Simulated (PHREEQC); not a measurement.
Part of a PHREEQC output (ion-association model, wateq4f.dat) (species under 1e-09 mol/kgw left out):

```
Initial solution 1.

-----------------------------Solution composition------------------------------

	Elements           Molality       Moles

	Fe(3)             7.800e-02   7.800e-02
	N(5)              3.400e-01   3.400e-01
	Na                3.000e-02   3.000e-02
	Ni                1.700e-01   1.700e-01
	S(6)              1.170e-01   1.170e-01

----------------------------Description of solution----------------------------

                                       pH  =   2.716      Charge balance
                                       pe  =   4.000
                        Activity of water  =   0.989
                 Ionic strength (mol/kgw)  =   6.650e-01
                       Mass of water (kg)  =   1.000e+00
                 Total alkalinity (eq/kg)  =  -1.260e-01
                       Temperature (°C)  =  25.00
                  Electrical balance (eq)  =   1.668e-11
 Percent error, 100*(Cat-|An|)/(Cat+|An|)  =   0.00
                               Iterations  =  11
                                  Total H  = 1.110515e+02
                                  Total O  = 5.702877e+01

----------------------------Distribution of species----------------------------

                                               Log       Log       Log    mole V
   Species          Molality    Activity  Molality  Activity     Gamma  cm³/mol

   H+              2.545e-03   1.922e-03    -2.594    -2.716    -0.122      0.00
   H2O             5.551e+01   9.891e-01     1.744    -0.005     0.000     18.07
Fe(3)         7.800e-02
   FeSO4+          3.796e-02   2.521e-02    -1.421    -1.599    -0.178     (0)
   FeOH+2          7.116e-03   1.384e-03    -2.148    -2.859    -0.711     (0)
   Fe2(OH)2+4      5.620e-03   5.155e-05    -2.250    -4.288    -2.037     (0)
   Fe+3            5.213e-03   4.165e-04    -2.283    -3.380    -1.097     (0)
   Fe(SO4)2-       4.080e-03   3.043e-03    -2.389    -2.517    -0.127     (0)
   Fe3(OH)4+5      3.876e-03   2.540e-06    -2.412    -5.595    -3.184     (0)
   FeHSO4+2        4.192e-04   1.297e-04    -3.378    -3.887    -0.509     (0)
   Fe(OH)2+        3.488e-04   2.358e-04    -3.457    -3.627    -0.170     (0)
   Fe(OH)3         1.341e-08   1.563e-08    -7.872    -7.806     0.066     (0)
N(5)          3.400e-01
   NO3-            3.400e-01   1.999e-01    -0.469    -0.699    -0.231     (0)
Na            3.000e-02
   Na+             2.916e-02   2.060e-02    -1.535    -1.686    -0.151     (0)
   NaSO4-          8.428e-04   5.698e-04    -3.074    -3.244    -0.170     (0)
Ni            1.700e-01
   Ni+2            1.322e-01   4.091e-02    -0.879    -1.388    -0.509     (0)
   NiSO4           3.777e-02   4.402e-02    -1.423    -1.356     0.066     (0)
   Ni(SO4)2-2      4.216e-05   1.305e-05    -4.375    -4.884    -0.509     (0)
   NiOH+           3.896e-09   2.906e-09    -8.409    -8.537    -0.127     (0)
S(6)          1.170e-01
   FeSO4+          3.796e-02   2.521e-02    -1.421    -1.599    -0.178     (0)
   NiSO4           3.777e-02   4.402e-02    -1.423    -1.356     0.066     (0)
   SO4-2           3.017e-02   5.519e-03    -1.520    -2.258    -0.738     (0)
   Fe(SO4)2-       4.080e-03   3.043e-03    -2.389    -2.517    -0.127     (0)
   HSO4-           1.592e-03   1.031e-03    -2.798    -2.987    -0.189     (0)
   NaSO4-          8.428e-04   5.698e-04    -3.074    -3.244    -0.170     (0)
   FeHSO4+2        4.192e-04   1.297e-04    -3.378    -3.887    -0.509     (0)
   Ni(SO4)2-2      4.216e-05   1.305e-05    -4.375    -4.884    -0.509     (0)

------------------------------Saturation indices-------------------------------

  Phase               SI** log IAP   log K(298 K,   1 atm)

  Bunsenite        -8.41      4.04   12.45  NiO
  Fe(OH)3(a)       -0.14      4.75    4.89  Fe(OH)3
  Goethite          5.76      4.76   -1.00  FeOOH
  H2(g)           -13.43    -16.58   -3.15  H2
  H2O(g)           -1.51     -0.00    1.51  H2O
  Hematite         13.53      9.52   -4.01  Fe2O3
  Jarosite-Na       5.21     -0.07   -5.28  NaFe3(SO4)2(OH)6
  JarositeH         4.28     -1.11   -5.39  (H3O)Fe3(SO4)2(OH)6
  Maghemite         3.14      9.52    6.39  Fe2O3
  Mirabilite       -4.56     -5.68   -1.11  Na2SO4:10H2O
  Morenosite       -1.32     -3.68   -2.36  NiSO4:7H2O
  Ni(OH)2          -6.77      4.03   10.80  Ni(OH)2
  Ni4(OH)6SO4     -23.54      8.46   32.00  Ni4(OH)6SO4
  O2(g)           -56.33    -59.22   -2.89  O2
  Retgersite       -1.63     -3.67   -2.04  NiSO4:6H2O
  Thenardite       -5.45     -5.63   -0.18  Na2SO4

**For a gas, SI = log10(fugacity). Fugacity = pressure * phi / 1 atm.
  For ideal gases, phi = 1.
```

Problem. What share of the Fe does its main species hold, and what mean charge does dissolved Fe carry?

Solution. FeSO4+ holds 49 % of the Fe; over all its species the charge per Fe is 1.37.

This is a speciation only: nothing precipitates in the calculation. Examples of supersaturated solids here: Jarosite-Na, Hematite (slow to form). Others may be too. Complexes and solids missing from the database can't appear. Rows of some solids may be left out of the saturation table. The pe isn't typed and stays at its default of 4, so the indices of metals, sulfur and redox gases mean little.
